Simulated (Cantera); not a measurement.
Standard-state values (1 bar) from the NASA 1993 polynomials, evaluated with Cantera. Values are per mole of reaction as written; species without (g) are pure solids or liquids, kept so even where they would boil at 1 bar.

2 B2O3 ⇌ O2(g) + 2 B2O2(g)

```csv
T (K),ΔH° (kJ),ΔS° (J/K),ΔG° (kJ),log10 K
1900,1503.9,444.9,658.5,-18.10
2000,1498.5,442.2,614.1,-16.04
2100,1493.3,439.7,570.0,-14.18
2200,…,…,…,…
2300,1483.1,435.0,482.6,-10.96
2400,…,…,…,…
```

Q: What belongs in the gaps?

A: 
- 2200, ΔH° (kJ): 1488.2
- 2200, ΔS° (J/K): 437.3
- 2200, ΔG° (kJ): 526.2
- 2200, log10 K: -12.49
- 2400, ΔH° (kJ): 1478.1
- 2400, ΔS° (J/K): 432.9
- 2400, ΔG° (kJ): 439.2
- 2400, log10 K: -9.56
